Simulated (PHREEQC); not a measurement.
## Copper plating or etch bath

A solution holds 110 mmol/kgw CuSO4, 2.7 mmol/kgw H2SO4 and 89.1 mmol/kgw FeCl3, at 25 °C. Closed to the air; pH follows from the charge balance.

Model: ion-association model, wateq4f.dat, run in PHREEQC.

Q: Give the saturation index SI = log(IAP/K) of Goethite (FeOOH), Chalcanthite (CuSO4:5H2O), Atacamite (Cu2(OH)3Cl), Hematite (Fe2O3), Tenorite (CuO), Cu(OH)2 (Cu(OH)2), Fe(OH)3(a) (Fe(OH)3), before anything precipitates. Which could form?

A: Goethite +4.52; Chalcanthite -1.36; Atacamite -4.83; Hematite +11.05; Tenorite -4.83; Cu(OH)2 -5.86; Fe(OH)3(a) -1.38. Supersaturated: Goethite, Hematite. (pH 2.25.)
